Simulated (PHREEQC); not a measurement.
**Buffer**

Solution (25 °C): 0.042 mol KH2PO4, 0.00023 mol Na2SO4 and 0.026 mol NaCl per kg of water. It is in equilibrium with CO2 at log p = -3.5 (atm). Otherwise closed; pH follows from the charge balance.

Model: ion-association model, phreeqc.dat, run in PHREEQC.

This is a speciation only: nothing precipitates in the calculation.

Q: Predict the pH.

A: pH 4.53.

Q: In which forms is C present?

A: CO2 98 %, HCO3- 1.9 % of the C.

Complexes and solids missing from the database can't appear.
